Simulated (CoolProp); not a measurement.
The fluid at 295 K and 0.967 MPa is throttled through a valve to 0.374 MPa with no heat exchange. The same conditions are run with several fluids, on thermodynamics alone (safety and materials aside).

Computed with CoolProp (reference Helmholtz-energy equation of state of each fluid (fluorine: de Reuck 1990; ethane: Bücker 2006; dry air: Lemmon 2000; CHF3 (R23): Penoncello 2003; R1123: Akasaka 2020)). Blends and air are pseudo-pure fits.

Q: Rank fluorine, ethane, dry air, CHF3 (R23), R1123 by temperature change (K), highest first.

A: fluorine (-1.2), dry air (-1.4), ethane (-7.1), CHF3 (R23) (-8.2), R1123 (-9.0)

| fluid | final density (kg/m³) |
|---|---|
| fluorine | 5.83 |
| ethane | 4.85 |
| dry air | 4.44 |
| CHF3 (R23) | 11.4 |
| R1123 | 13.6 |
